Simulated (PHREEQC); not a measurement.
Part of a PHREEQC output (ion-association model, phreeqc.dat) (species under 1e-09 mol/kgw left out):

```
Initial solution 1.

-----------------------------Solution composition------------------------------

	Elements           Molality       Moles

	Na                7.280e-02   7.280e-02
	S(6)              3.980e-02   3.980e-02

----------------------------Description of solution----------------------------

                                       pH  =   2.596      Charge balance
                                       pe  =   4.000
    Specific Conductance (µS/cm,  25°C)  = 7539
                        Density (g/cm³)  =   1.00189
                               Volume (L)  =   1.00361
                        Activity of water  =   0.998
                 Ionic strength (mol/kgw)  =   1.039e-01
                       Mass of water (kg)  =   1.000e+00
                 Total alkalinity (eq/kg)  =  -6.800e-03
                       Temperature (°C)  =  25.00
                  Electrical balance (eq)  =  -7.291e-13
 Percent error, 100*(Cat-|An|)/(Cat+|An|)  =  -0.00
                               Iterations  =   7
                                  Total H  = 1.110192e+02
                                  Total O  = 5.566542e+01

----------------------------Distribution of species----------------------------

                                               Log       Log       Log    mole V
   Species          Molality    Activity  Molality  Activity     Gamma  cm³/mol

   H+              3.074e-03   2.533e-03    -2.512    -2.596    -0.084      0.00
   H2O             5.551e+01   9.981e-01     1.744    -0.001     0.000     18.07
Na            7.280e-02
   Na+             6.875e-02   5.383e-02    -1.163    -1.269    -0.106     -1.08
   NaSO4-          4.046e-03   3.180e-03    -2.393    -2.498    -0.105     16.37
S(6)          3.980e-02
   SO4-2           3.203e-02   1.179e-02    -1.494    -1.929    -0.434     15.61
   NaSO4-          4.046e-03   3.180e-03    -2.393    -2.498    -0.105     16.37
   HSO4-           3.726e-03   2.903e-03    -2.429    -2.537    -0.108     40.54

------------------------------Saturation indices-------------------------------

  Phase               SI** log IAP   log K(298 K,   1 atm)

  H2(g)           -13.24    -16.34   -3.10  H2
  H2O(g)           -1.50     -0.00    1.50  H2O
  O2(g)           -56.80    -59.70   -2.89  O2

**For a gas, SI = log10(fugacity). Fugacity = pressure * phi / 1 atm.
  For ideal gases, phi = 1.
```

Problem. What share of the S does its main species hold, and what mean charge does dissolved S carry?

Solution. SO4-2 holds 80 % of the S; over all its species the charge per S is -1.80.

Precipitation was switched off in this run. Complexes and solids missing from the database can't appear. Rows of some solids may be left out of the saturation table. The pe isn't typed and stays at its default of 4, so the indices of metals, sulfur and redox gases mean little.
